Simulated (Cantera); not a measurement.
Input (Python, Cantera):

```python
import numpy as np
import cantera as ct

gas = ct.Solution("gri30.yaml")
gas.TPX = 600, 110000, {'C2H4': 1, 'O2': 3.75, 'N2': 14.1}
inlet = ct.Reservoir(gas, clone=True)
gas.equilibrate("HP")  # start burning
reactor = ct.IdealGasConstPressureReactor(gas, energy="on", clone=False)
exhaust = ct.Reservoir(gas, clone=True)
tau = [0.2, 0.095, 0.047, 0.023, 0.011, 0.0054, 0.0027, 0.0013, 0.00063, 0.00031, 0.00015, 7.4e-05, 3.6e-05][0]
for a, b in ((inlet, reactor), (reactor, exhaust)):
    ct.MassFlowController(a, b, mdot=lambda t: reactor.mass / tau)
net = ct.ReactorNet([reactor])
show = ['C2H4', 'O2', 'C2H6', 'H2O', 'H', 'H2']

rows = []
print(f"{'tau/s':>10s}{'T/K':>9s}" + "".join(f"{s:>11s}" for s in show))
for tau in [0.2, 0.095, 0.047, 0.023, 0.011, 0.0054, 0.0027, 0.0013, 0.00063, 0.00031, 0.00015, 7.4e-05, 3.6e-05]:
    net.initial_time = 0.0
    net.advance(30 * tau)
    before = gas.X
    net.advance(40 * tau)
    drift = np.max(np.abs(gas.X - before) / (gas.X + 1e-9))
    rows.append([gas.T, *gas[show].X, drift])
    print(f"{tau:10.3e}{gas.T:9.1f}" + "".join(f"{x:11.3e}" for x in gas[show].X))
```

Output:

```
     tau/s      T/K       C2H4         O2       C2H6        H2O          H         H2
 2.000e-01   2334.5  3.838e-07  3.925e-02  3.311e-14  1.011e-01  4.235e-04  1.306e-03
 9.500e-02   2332.9  7.801e-07  3.988e-02  7.304e-14  1.009e-01  4.551e-04  1.362e-03
 4.700e-02   2328.5  1.493e-06  4.064e-02  1.610e-13  1.006e-01  5.147e-04  1.466e-03
 2.300e-02   2318.1  2.790e-06  4.157e-02  3.816e-13  1.001e-01  6.355e-04  1.666e-03
 1.100e-02   2296.8  5.063e-06  4.276e-02  9.872e-13  9.907e-02  8.883e-04  2.039e-03
 5.400e-03   2263.0  8.583e-06  4.421e-02  2.541e-12  9.758e-02  1.354e-03  2.618e-03
 2.700e-03   2217.4  1.402e-05  4.590e-02  6.421e-12  9.561e-02  2.121e-03  3.393e-03
 1.300e-03   2158.4  2.365e-05  4.789e-02  1.748e-11  9.311e-02  3.354e-03  4.381e-03
 6.300e-04   2092.0  4.091e-05  5.004e-02  5.080e-11  9.036e-02  5.026e-03  5.443e-03
 3.100e-04   2022.4  7.334e-05  5.242e-02  1.627e-10  8.764e-02  6.978e-03  6.459e-03
 1.500e-04   1948.6  1.428e-04  5.558e-02  6.340e-10  8.508e-02  8.930e-03  7.379e-03
 7.400e-05   1872.9  3.034e-04  6.038e-02  3.076e-09  8.307e-02  1.008e-02  8.146e-03
 3.600e-05   1777.8  8.226e-04  6.996e-02  2.876e-08  8.112e-02  9.315e-03  9.215e-03
```

Detailed kinetics in Cantera: GRI-Mech 3.0 (53 species, 325 reactions). GRI-Mech 3.0 was tuned for natural gas; its chemistry of ethylene as a main component is partial and can be far from experiment.
